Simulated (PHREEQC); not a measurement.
PHREEQC input (ion-association model, wateq4f.dat):

```
SOLUTION 1
  temp 25
  units mol/kgw
  pH 7 charge
  Cl 0.164
  Cu(2) 0.082
  B 0.1931
  F 0.76
END
```

Output (species under 1e-12 mol/kgw left out):

```
Initial solution 1.

-----------------------------Solution composition------------------------------

	Elements           Molality       Moles

	B                 1.931e-01   1.931e-01
	Cl                1.640e-01   1.640e-01
	Cu(2)             8.200e-02   8.200e-02
	F                 7.600e-01   7.600e-01

----------------------------Description of solution----------------------------

                                       pH  =   0.840      Charge balance
                                       pe  =   4.000
                        Activity of water  =   0.989
                 Ionic strength (mol/kgw)  =   4.165e-01
                       Mass of water (kg)  =   1.000e+00
                 Total alkalinity (eq/kg)  =  -7.600e-01
                       Temperature (°C)  =  25.00
                  Electrical balance (eq)  =   8.466e-12
 Percent error, 100*(Cat-|An|)/(Cat+|An|)  =   0.00
                               Iterations  =  11
                                  Total H  = 1.112379e+02
                                  Total O  = 5.552861e+01

----------------------------Distribution of species----------------------------

                                               Log       Log       Log    mole V
   Species          Molality    Activity  Molality  Activity     Gamma  cm³/mol

   H+              1.874e-01   1.444e-01    -0.727    -0.840    -0.113      0.00
   H2O             5.551e+01   9.892e-01     1.744    -0.005     0.000     18.07
B             1.931e-01
   BF4-            1.827e-01   1.113e-01    -0.738    -0.953    -0.215     (0)
   H3BO3           5.836e-03   6.424e-03    -2.234    -2.192     0.042     (0)
   BF3OH-          4.178e-03   2.546e-03    -2.379    -2.594    -0.215     (0)
   BF2(OH)2-       3.550e-04   2.163e-04    -3.450    -3.665    -0.215     (0)
   BF(OH)3-        3.086e-07   1.880e-07    -6.511    -6.726    -0.215     (0)
   H2BO3-          4.200e-11   2.560e-11   -10.377   -10.592    -0.215     (0)
Cl            1.640e-01
   Cl-             1.554e-01   1.021e-01    -0.808    -0.991    -0.183     (0)
   CuCl+           8.031e-03   5.329e-03    -2.095    -2.273    -0.178     (0)
   CuCl2           2.654e-04   2.921e-04    -3.576    -3.535     0.042     (0)
   CuCl3-          1.594e-07   1.058e-07    -6.798    -6.976    -0.178     (0)
   CuCl4-2         2.357e-10   5.410e-11    -9.628   -10.267    -0.639     (0)
Cu(2)         8.200e-02
   Cu+2            7.367e-02   1.940e-02    -1.133    -1.712    -0.579     (0)
   CuCl+           8.031e-03   5.329e-03    -2.095    -2.273    -0.178     (0)
   CuCl2           2.654e-04   2.921e-04    -3.576    -3.535     0.042     (0)
   CuF+            3.553e-05   2.596e-05    -4.449    -4.586    -0.136     (0)
   CuCl3-          1.594e-07   1.058e-07    -6.798    -6.976    -0.178     (0)
   CuOH+           2.002e-09   1.329e-09    -8.698    -8.877    -0.178     (0)
   CuCl4-2         2.357e-10   5.410e-11    -9.628   -10.267    -0.639     (0)
   Cu2(OH)2+2      2.712e-12   7.726e-13   -11.567   -12.112    -0.545     (0)
F             7.600e-01
   BF4-            1.827e-01   1.113e-01    -0.738    -0.953    -0.215     (0)
   HF              1.447e-02   1.593e-02    -1.840    -1.798     0.042     (0)
   BF3OH-          4.178e-03   2.546e-03    -2.379    -2.594    -0.215     (0)
   H2F2            6.006e-04   6.610e-04    -3.221    -3.180     0.042     (0)
   BF2(OH)2-       3.550e-04   2.163e-04    -3.450    -3.665    -0.215     (0)
   F-              1.136e-04   7.353e-05    -3.945    -4.134    -0.189     (0)
   CuF+            3.553e-05   2.596e-05    -4.449    -4.586    -0.136     (0)
   HF2-            6.943e-06   4.493e-06    -5.158    -5.347    -0.189     (0)
   BF(OH)3-        3.086e-07   1.880e-07    -6.511    -6.726    -0.215     (0)

------------------------------Saturation indices-------------------------------

  Phase               SI** log IAP   log K(298 K,   1 atm)

  Atacamite        -9.25     -1.91    7.34  Cu2(OH)3Cl
  Cu(OH)2          -8.68     -0.04    8.64  Cu(OH)2
  CuF2             -9.36     -9.98   -0.62  CuF2
  CuF2:2H2O        -5.44     -9.99   -4.55  CuF2:2H2O
  H2(g)            -9.68    -12.83   -3.15  H2
  H2O(g)           -1.51     -0.00    1.51  H2O
  Melanothallite   -7.42     -3.69    3.73  CuCl2
  O2(g)           -63.84    -66.73   -2.89  O2
  Tenorite         -7.66     -0.04    7.62  CuO

**For a gas, SI = log10(fugacity). Fugacity = pressure * phi / 1 atm.
  For ideal gases, phi = 1.
```

Precipitation was switched off in this run. Complexes and solids missing from the database can't appear. Real BF4- forms and hydrolyses slowly; the run takes it at equilibrium. Rows of some solids may be left out of the saturation table. The pe isn't typed and stays at its default of 4, so the indices of metals, sulfur and redox gases mean little.
